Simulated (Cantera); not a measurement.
What does this Cantera script print?

```python
import numpy as np
import cantera as ct

gas_names = [...]  # 139 gases of nasa_gas.yaml made of C, H, N, O, Pb
cond_names = """
    C(gr) C6H6(L) C7H8(L) C8H18(L),n-octa H2O(s) H2O(L) Pb(cr) Pb(L) PbO(rd) PbO(yw) PbO(L) PbO2(s)
    Pb3O4(s)
""".split()


# ... load() reads the species with a 1 bar reference pressure and builds the phases ...
atoms = {
    'Pb': {'Pb': 1},
    'NH3': {'N': 1, 'H': 3},
    'CO': {'C': 1, 'O': 1},
}
top_T = {'C(gr)': 4500, 'Pb3O4(s)': 820}  # K; cautious upper limits of use, not melting points


# ... equilibrate(T, P, feed) seeds the gas with the atoms and calls Mixture.equilibrate('TP', solver="vcs", rtol=1e-11, max_steps=5000) ...
results = []
feed = {'Pb': 1, 'NH3': 0.32, 'CO': 0.36}  # mol
P = 1000  # Pa
for T in [1223, 1323, 1423, 1523, 1623, 1723, 1823, 1923, 2023]:
    mix = equilibrate(T, P, feed)
    results.append((T, P, feed, dict(zip(mix.species_names, mix.species_moles))))

top = {s: max(r[3][s] / sum(r[3][g] for g in gas_names) for r in results) for s in gas_names}
cols = sorted((s for s in top if top[s] > 0.0001), key=lambda s: -top[s])[:6]
seen = [c for c in cond_names if any(r[3].get(c, 0) > 1e-12 for r in results)]
print("log10 of partial pressures in bar; condensed amounts in mol")
print(f"{'T/K':>10s}" + "".join(f"{s[:9]:>10s}" for s in cols + seen))
for T, P, feed, n in results:
    ng = sum(n[g] for g in gas_names)
    print(f"{T:10.4g}" + "".join(f"{np.log10(max(n[s] / ng * P / 1e5, 1e-99)):10.3f}" for s in cols)
          + "".join(f"{n.get(c, 0):10.4g}" for c in seen))
```

Output:

```
log10 of partial pressures in bar; condensed amounts in mol
       T/K        Pb        H2        CO        N2         H     Pb(L)
      1223    -3.042    -2.360    -2.485    -2.837    -7.702    0.9002
      1323    -2.454    -2.507    -2.632    -2.984    -7.053    0.4576
      1423    -2.301    -2.620    -2.745    -3.097    -6.488         0
      1523    -2.301    -2.620    -2.745    -3.097    -5.946         0
      1623    -2.301    -2.620    -2.745    -3.097    -5.471         0
      1723    -2.301    -2.621    -2.745    -3.097    -5.049         0
      1823    -2.302    -2.622    -2.745    -3.097    -4.674         0
      1923    -2.302    -2.625    -2.746    -3.098    -4.338         0
      2023    -2.303    -2.630    -2.747    -3.099    -4.037         0
```

Equilibrium computed with Cantera from the NASA thermochemical tables; the gas is ideal and each condensed phase is pure.
